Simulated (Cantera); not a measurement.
An isothermal, constant-pressure homogeneous reactor starts with C₂H₆ : O₂ : N₂ = 0.018 : 0.0023 : 1 (molar parts), equivalence ratio 27, at 1198 K and 1050 Torr.

Detailed kinetics in Cantera: GRI-Mech 3.0 (53 species, 325 reactions). GRI-Mech 3.0 stops at C3 and has no aromatics, soot or wall deposition, so with more carbon than oxygen in the feed, carbon stays in small species such as C2H2 where larger ones or solid carbon would form.

Predict: x(C₂H₆) at 2.00 s; x(HCN) at 2.00 s; x(CH₄) at 2.00 s.


```json
{
 "x(C₂H₆) at 2.00 s": "2.54e-5 (gas-phase equilibrium 3.30e-6)",
 "x(HCN) at 2.00 s": "1.04e-9 (gas-phase equilibrium 0.0151)",
 "x(CH₄) at 2.00 s": "0.00318 (gas-phase equilibrium 0.00963)"
}
```
